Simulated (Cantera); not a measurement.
Cantera with NASA thermochemical tables; ideal gases at 1 bar, condensed phases pure. Values are per mole of reaction as written; species without (g) are pure solids or liquids, kept so even where they would boil at 1 bar.

Zr + 2 N₂O(g) = 2 N₂(g) + ZrO₂(g), with ΔH° = -449.4 kJ and ΔS° = 178.1 J/K at 300 K.

How far is the shortcut ΔG° ≈ ΔH°(300 K) − T·ΔS°(300 K) from the full temperature-dependent value at 1925, 2075, 2225, 2375, 2525, 2675 K?


| T (K) | shortcut (kJ) | full (kJ) | difference (kJ) | difference in log10 K | condensed phases |
|---|---|---|---|---|---|
| 1925 | -792.2 | -769.5 | -22.7 | 0.62 | Zr(β) |
| 2075 | -818.9 | -791.8 | -27.1 | 0.68 | Zr(β) |
| 2225 | -845.6 | -812.8 | -32.8 | 0.77 | Zr(l) |
| 2375 | -872.3 | -833.0 | -39.4 | 0.87 | Zr(l) |
| 2525 | -899.1 | -852.8 | -46.3 | 0.96 | Zr(l) |
| 2675 | -925.8 | -872.3 | -53.5 | 1.04 | Zr(l) |
The shortcut ignores heat capacities and the phase changes listed.
